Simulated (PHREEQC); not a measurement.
PHREEQC input (ion-association model, phreeqc.dat):

```
SOLUTION 1
  temp 45
  units mmol/kgw
  pH 7 charge
  S(6) 5.39
  K 2.6
  Cu(2) 0.49
END
```

Output:

```
Initial solution 1.

-----------------------------Solution composition------------------------------

	Elements           Molality       Moles

	Cu(2)             4.900e-04   4.900e-04
	K                 2.600e-03   2.600e-03
	S(6)              5.390e-03   5.390e-03

----------------------------Description of solution----------------------------

                                       pH  =   2.314      Charge balance
                                       pe  =   4.000
    Specific Conductance (µS/cm,  45°C)  = 3723
                        Density (g/cm³)  =   0.99071
                               Volume (L)  =   1.01004
                        Activity of water  =   1.000
                 Ionic strength (mol/kgw)  =   1.244e-02
                       Mass of water (kg)  =   1.000e+00
                 Total alkalinity (eq/kg)  =  -7.200e-03
                       Temperature (°C)  =  45.00
                  Electrical balance (eq)  =   2.553e-13
 Percent error, 100*(Cat-|An|)/(Cat+|An|)  =   0.00
                               Iterations  =   9
                                  Total H  = 1.110196e+02
                                  Total O  = 5.552778e+01

----------------------------Distribution of species----------------------------

                                               Log       Log       Log    mole V
   Species          Molality    Activity  Molality  Activity     Gamma  cm³/mol

   H+              5.379e-03   4.858e-03    -2.269    -2.314    -0.044      0.00
   OH-             9.365e-12   8.303e-12   -11.029   -11.081    -0.052     -3.67
   H2O             5.551e+01   9.998e-01     1.744    -0.000     0.000     18.19
Cu(2)         4.900e-04
   Cu+2            3.716e-04   2.382e-04    -3.430    -3.623    -0.193    -26.70
   CuSO4           1.184e-04   1.187e-04    -3.927    -3.925     0.001     15.02
   CuOH+           5.518e-10   4.902e-10    -9.258    -9.310    -0.051     (0)
   Cu2(OH)2+2      1.083e-12   6.760e-13   -11.966   -12.170    -0.205     (0)
   Cu(OH)2         2.102e-13   2.108e-13   -12.677   -12.676     0.001     (0)
   Cu(OH)3-        2.941e-24   2.614e-24   -23.532   -23.583    -0.051     (0)
   Cu(OH)4-2       1.719e-34   1.074e-34   -33.765   -33.969    -0.205     (0)
H(0)          2.764e-16
   H2              1.382e-16   1.386e-16   -15.859   -15.858     0.001     28.59
K             2.600e-03
   K+              2.547e-03   2.259e-03    -2.594    -2.646    -0.052      9.58
   KSO4-           5.289e-05   4.723e-05    -4.277    -4.326    -0.049     34.43
O(0)          0.000e+00
   O2              0.000e+00   0.000e+00   -54.616   -54.615     0.001     31.67
S(6)          5.390e-03
   SO4-2           3.398e-03   2.145e-03    -2.469    -2.669    -0.200     16.33
   HSO4-           1.821e-03   1.619e-03    -2.740    -2.791    -0.051     41.24
   CuSO4           1.184e-04   1.187e-04    -3.927    -3.925     0.001     15.02
   KSO4-           5.289e-05   4.723e-05    -4.277    -4.326    -0.049     34.43

------------------------------Saturation indices-------------------------------

  Phase               SI** log IAP   log K(318 K,   1 atm)

  H2(g)           -12.73    -15.86   -3.13  H2
  H2O(g)           -1.03     -0.00    1.03  H2O
  O2(g)           -51.61    -54.62   -3.01  O2

**For a gas, SI = log10(fugacity). Fugacity = pressure * phi / 1 atm.
  For ideal gases, phi = 1.
```

This is a speciation only: nothing precipitates in the calculation. Species that the database lacks are ignored. At this temperature some constants are extrapolated from 25 °C, and those without enthalpy data are left unchanged. Rows of some solids may be left out of the saturation table. The pe isn't typed and stays at its default of 4, so the indices of metals, sulfur and redox gases mean little. Solids whose constants lack an enthalpy keep their 25 °C log K in the table.
